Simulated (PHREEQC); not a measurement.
Part of a PHREEQC output (ion-association model, phreeqc.dat) (species under 1e-09 mol/kgw left out):

```
Initial solution 1.

-----------------------------Solution composition------------------------------

	Elements           Molality       Moles

	C(4)              3.387e-04   3.387e-04  Equilibrium with CO2(g)
	Cl                2.700e-03   2.700e-03
	Na                9.900e-03   9.900e-03
	S(6)              7.200e-03   7.200e-03

----------------------------Description of solution----------------------------

                                       pH  =   2.311      Charge balance
                                       pe  =   4.000
    Specific Conductance (µS/cm,  25°C)  = 3166
                        Density (g/cm³)  =   0.99788
                               Volume (L)  =   1.00316
                        Activity of water  =   1.000
                 Ionic strength (mol/kgw)  =   2.061e-02
                       Mass of water (kg)  =   1.000e+00
                 Total alkalinity (eq/kg)  =  -7.200e-03
                       Total CO2 (mol/kg)  =   3.387e-04
                       Temperature (°C)  =  25.00
                  Electrical balance (eq)  =   8.483e-11
 Percent error, 100*(Cat-|An|)/(Cat+|An|)  =   0.00
                               Iterations  =   9
                                  Total H  = 1.110196e+02
                                  Total O  = 5.553569e+01

----------------------------Distribution of species----------------------------

                                               Log       Log       Log    mole V
   Species          Molality    Activity  Molality  Activity     Gamma  cm³/mol

   H+              5.506e-03   4.891e-03    -2.259    -2.311    -0.051      0.00
   H2O             5.551e+01   9.996e-01     1.744    -0.000     0.000     18.07
C(4)          3.387e-04
   CO2             3.386e-04   3.403e-04    -3.470    -3.468     0.002     34.43
   HCO3-           3.538e-08   3.093e-08    -7.451    -7.510    -0.058     24.83
   (CO2)2          2.115e-09   2.125e-09    -8.675    -8.673     0.002     68.87
Cl            2.700e-03
   Cl-             2.700e-03   2.340e-03    -2.569    -2.631    -0.062     18.18
Na            9.900e-03
   Na+             9.749e-03   8.497e-03    -2.011    -2.071    -0.060     -1.32
   NaSO4-          1.508e-04   1.319e-04    -3.821    -3.880    -0.058     14.72
S(6)          7.200e-03
   SO4-2           5.355e-03   3.097e-03    -2.271    -2.509    -0.238     14.93
   HSO4-           1.694e-03   1.473e-03    -2.771    -2.832    -0.061     40.38
   NaSO4-          1.508e-04   1.319e-04    -3.821    -3.880    -0.058     14.72

------------------------------Saturation indices-------------------------------

  Phase               SI** log IAP   log K(298 K,   1 atm)

  CO2(g)           -2.00     -3.47   -1.47  CO2	 Pressure   0.0 atm, phi 1.000
  H2(g)           -12.67    -15.77   -3.10  H2
  H2O(g)           -1.50     -0.00    1.50  H2O
  Halite           -6.27     -4.70    1.57  NaCl
  O2(g)           -57.95    -60.84   -2.89  O2

**For a gas, SI = log10(fugacity). Fugacity = pressure * phi / 1 atm.
  For ideal gases, phi = 1.
```

Problem. What share of the Na does its main species hold, and what mean charge does dissolved Na carry?

Solution. Na+ holds 98 % of the Na; over all its species the charge per Na is 0.97.

Precipitation was switched off in this run. Complexes and solids missing from the database can't appear. Rows of some solids may be left out of the saturation table. The pe isn't typed and stays at its default of 4, so the indices of metals, sulfur and redox gases mean little.
